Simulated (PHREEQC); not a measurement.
PHREEQC input (ion-association model, wateq4f.dat):

```
SOLUTION 1
  temp 25
  units mol/kgw
  pH 7 charge
  S(-2) 0.024
  N(-3) 0.024
  Na 0.00018
  Cl 0.0028
  Fe(2) 0.0014
  C(4) 1 CO2(g) -1
END
```

Output (species under 1e-08 mol/kgw left out):

```
Initial solution 1.

-----------------------------Solution composition------------------------------

	Elements           Molality       Moles

	C(4)              1.452e-02   1.452e-02  Equilibrium with CO2(g)
	Cl                2.800e-03   2.800e-03
	Fe(2)             1.400e-03   1.400e-03
	N(-3)             2.400e-02   2.400e-02
	Na                1.800e-04   1.800e-04
	S(-2)             2.400e-02   2.400e-02

----------------------------Description of solution----------------------------

                                       pH  =   6.805      Charge balance
                                       pe  =   4.000
                        Activity of water  =   0.999
                 Ionic strength (mol/kgw)  =   2.411e-02
                       Mass of water (kg)  =   1.000e+00
                 Total alkalinity (eq/kg)  =   2.418e-02
                       Total CO2 (mol/kg)  =   1.452e-02
                       Temperature (°C)  =  25.00
                  Electrical balance (eq)  =  -5.256e-11
 Percent error, 100*(Cat-|An|)/(Cat+|An|)  =  -0.00
                               Iterations  =  11
                                  Total H  = 1.111545e+02
                                  Total O  = 5.554640e+01

----------------------------Distribution of species----------------------------

                                               Log       Log       Log    mole V
   Species          Molality    Activity  Molality  Activity     Gamma  cm³/mol

   H+              1.776e-07   1.568e-07    -6.750    -6.805    -0.054      0.00
   OH-             7.446e-08   6.379e-08    -7.128    -7.195    -0.067     (0)
   H2O             5.551e+01   9.989e-01     1.744    -0.000     0.000     18.07
C(4)          1.452e-02
   HCO3-           1.113e-02   9.649e-03    -1.953    -2.016    -0.062     (0)
   CO2             3.386e-03   3.405e-03    -2.470    -2.468     0.002     (0)
   CO3-2           5.113e-06   2.886e-06    -5.291    -5.540    -0.248     (0)
   NaHCO3          8.343e-07   8.389e-07    -6.079    -6.076     0.002     (0)
   FeHCO3+         1.330e-08   1.145e-08    -7.876    -7.941    -0.065     (0)
Cl            2.800e-03
   Cl-             2.800e-03   2.401e-03    -2.553    -2.620    -0.067     (0)
Fe(2)         1.400e-03
   Fe(HS)3-        7.101e-04   6.116e-04    -3.149    -3.214    -0.065     (0)
   Fe(HS)2         6.898e-04   6.937e-04    -3.161    -3.159     0.002     (0)
   Fe+2            2.075e-08   1.187e-08    -7.683    -7.926    -0.243     (0)
   FeHCO3+         1.330e-08   1.145e-08    -7.876    -7.941    -0.065     (0)
N(-3)         2.400e-02
   NH4+            2.393e-02   2.061e-02    -1.621    -1.686    -0.065     (0)
   NH3             7.491e-05   7.491e-05    -4.125    -4.125     0.000     (0)
Na            1.800e-04
   Na+             1.792e-04   1.546e-04    -3.747    -3.811    -0.064     (0)
   NaHCO3          8.343e-07   8.389e-07    -6.079    -6.076     0.002     (0)
S(-2)         2.400e-02
   H2S             1.104e-02   1.110e-02    -1.957    -1.955     0.002     (0)
   HS-             9.452e-03   8.097e-03    -2.024    -2.092    -0.067     (0)
   Fe(HS)3-        7.101e-04   6.116e-04    -3.149    -3.214    -0.065     (0)
   Fe(HS)2         6.898e-04   6.937e-04    -3.161    -3.159     0.002     (0)
   S-2             1.116e-08   6.239e-09    -7.953    -8.205    -0.252     (0)

------------------------------Saturation indices-------------------------------

  Phase               SI** log IAP   log K(298 K,   1 atm)

  CO2(g)           -1.00     -2.47   -1.47  CO2
  FeS(ppt)          0.70     -3.21   -3.92  FeS
  H2(g)           -21.61    -24.76   -3.15  H2
  H2O(g)           -1.51     -0.00    1.51  H2O
  H2S(g)           -0.96     -1.95   -1.00  H2S
  Halite           -8.01     -6.43    1.58  NaCl
  Mackinawite       1.44     -3.21   -4.65  FeS
  Nahcolite        -5.28     -5.83   -0.55  NaHCO3
  Natron          -11.85    -13.17   -1.31  Na2CO3:10H2O
  NH3(g)           -5.90     -4.13    1.77  NH3
  O2(g)           -39.97    -42.86   -2.89  O2
  Pyrite           27.98      9.50  -18.48  FeS2
  Siderite         -2.58    -13.47  -10.89  FeCO3
  Siderite(d)(3)   -3.02    -13.47  -10.45  FeCO3
  Sulfur           14.82     -0.20  -15.03  S
  Thermonatrite   -13.29    -13.16    0.12  Na2CO3:H2O
  Trona           -18.19    -18.99   -0.80  NaHCO3:Na2CO3:2H2O

**For a gas, SI = log10(fugacity). Fugacity = pressure * phi / 1 atm.
  For ideal gases, phi = 1.
```

No solid was allowed to form. Saturation is exceeded, for instance for Mackinawite, FeS(ppt); the values hold only as long as no solid forms. Carbamate, which ammonia and carbonate form, is missing from the database. The polysulfide entries of wateq4f.dat were taken out for this run. Rows of some solids may be left out of the saturation table. The pe isn't typed and stays at its default of 4, so the indices of metals, sulfur and redox gases mean little.
